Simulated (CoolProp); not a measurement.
R1234ze(E) at 298.15 K and 0.818 MPa is throttled through a valve to 0.0761 MPa with no heat exchange. Each further row changes one setting.

The numbers come from the reference Helmholtz-energy equation of state, Thol 2016 in CoolProp.

```
case                        temperature change (K)                       final phase  final density (kg/m³)
--------------------------  ----------------------  --------------------------------  ---------------------
as stated                                    -50.4  two-phase, vapour fraction 0.335                   12.9
outlet pressure 0.0228 MPa                   -73.5  two-phase, vapour fraction 0.452                   3.12
outlet pressure 0.0989 MPa                   -44.5  two-phase, vapour fraction 0.302                   18.3
```
